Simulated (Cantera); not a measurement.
An adiabatic, constant-pressure homogeneous reactor starts with CO : H2 : CH4 : O2 : N2 = 1 : 0.053 : 0.2 : 2.11 : 8.63 (molar parts), equivalence ratio 0.44, at 1375 K and 3.90 bar.

Computed with Cantera and GRI-Mech 3.0 (53 species, 325 reactions).

x: mole fraction; the columns are a selection and need not sum to one.

```tsv
t (s)	T (K)	x CO	x H2	x CH4	x C2H4	x CH2O	x H2O2	x NO
1.00e-6	1375	0.0834	0.00442	0.0167	<1e-12	1.42e-10	1.46e-11	<1e-12
3.15e-6	1375	0.0834	0.00442	0.0167	<1e-12	[?]	1.44e-10	<1e-12
9.92e-6	1375	0.0834	0.00442	0.0167	3.35e-11	[?]	1.23e-9	<1e-12
3.12e-5	1375	0.0834	0.00442	0.0167	5.56e-9	[?]	9.04e-9	<1e-12
9.84e-5	1381	0.0832	0.00438	0.0158	2.04e-5	[?]	1.09e-6	2.16e-11
0.000310	2328	0.00478	0.000279	<1e-12	<1e-12	1.66e-12	1.17e-7	0.000147
0.000976	2352	0.00259	0.000166	<1e-12	<1e-12	<1e-12	1.20e-7	0.000417
0.00307	2351	0.00258	0.000165	<1e-12	<1e-12	<1e-12	1.19e-7	0.00119
0.00968	2347	0.00253	0.000163	<1e-12	<1e-12	<1e-12	1.17e-7	0.00333
0.0305	2339	0.00243	0.000157	<1e-12	<1e-12	<1e-12	1.14e-7	0.00761
0.0960	2332	0.00236	0.000153	<1e-12	<1e-12	<1e-12	1.12e-7	0.0109
0.302	2332	0.00236	0.000153	<1e-12	<1e-12	<1e-12	1.11e-7	0.0111
0.953	2332	0.00236	0.000153	<1e-12	<1e-12	<1e-12	1.11e-7	0.0111
3.00	2332	0.00236	0.000153	<1e-12	<1e-12	<1e-12	1.11e-7	0.0111
```

Q: Fill in the missing entries.

A: 
- 3.15e-6, x CH2O: 2.98e-9
- 9.92e-6, x CH2O: 5.79e-8
- 3.12e-5, x CH2O: 1.27e-6
- 9.84e-5, x CH2O: 0.000203
